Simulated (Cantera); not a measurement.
Silicon carbide growth: SiHCl₃ + C₂H₂ + H₂

Input: 1 mol SiHCl₃, 0.12 mol C₂H₂, a varied amount of H₂, held at 1000 Pa.

Cantera equilibrium calculation (NASA polynomials, part measured and part estimated; ideal gas, pure solids and liquids). Candidate condensed phases: C, C₆H₆, C₇H₈, C₈H₁₈, Si, SiC; 109 gas species. Mutual solubility and eutectic melting of coexisting phases are not modelled. The tables' values for SiCl₃ are old estimates. Rates play no part.

Stable condensed phases:

```
T in K \ n(H₂) in mol
         1.8 3.8 8.3  18  39  83 180 390 840
   2300    A   A   A   A   B   B   B   B   B
   2250    A   A   A   A   A   B   B   B   B
   2200    A   A   A   A   A   A   B   B   B
   2150    A   A   A   A   A   A   A   B   B
   2100    A   A   A   A   A   A   A   B   B
   2050    A   A   A   C   C   A   A   A   B
   2000    A   A   A   C   C   C   A   A   A
   1950    A   A   A   C   C   C   C   A   A
   1900    A   A   A   C   C   C   C   C   A
   1850    A   A   A   C   C   C   C   C   C
```

A: SiC; B: gas only; C: Si + SiC.
